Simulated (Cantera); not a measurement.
**Stirred combustor or abatement burner**

A perfectly stirred reactor is fed with 2.47 % C2H6, 18.4 % O2, 79.1 % N2, equivalence ratio 0.47, at 2.07 atm; it is adiabatic with a 373 K inlet, and is followed from long to short residence time, starting on the burning branch (τ in s: 0.036, 0.016, 0.0068, 0.003, 0.0013, 0.00057, 0.00025, 0.00011, 4.8e-05, 2.1e-05).

Computed with Cantera and GRI-Mech 3.0 (53 species, 325 reactions).

```csv
τ (s),T (K),x C2H6,x O2,x HO2,x CH2CO,x H2
0.036,1398,1.10e-5,0.0970,1.13e-5,1.62e-5,3.44e-5
0.016,1389,2.01e-5,0.0974,1.92e-5,2.65e-5,6.46e-5
0.0068,1371,4.22e-5,0.0986,3.48e-5,4.71e-5,0.000137
0.0030,373,0.0247,0.184,<1e-12,<1e-12,<1e-12
0.0013,373,0.0247,0.184,<1e-12,<1e-12,<1e-12
0.00057,373,0.0247,0.184,<1e-12,<1e-12,<1e-12
0.00025,373,0.0247,0.184,<1e-12,<1e-12,<1e-12
0.00011,373,0.0247,0.184,<1e-12,<1e-12,<1e-12
4.8e-5,373,0.0247,0.184,<1e-12,<1e-12,<1e-12
2.1e-5,373,0.0247,0.184,<1e-12,<1e-12,<1e-12
```
x: mole fraction; the columns are a selection and need not sum to one.
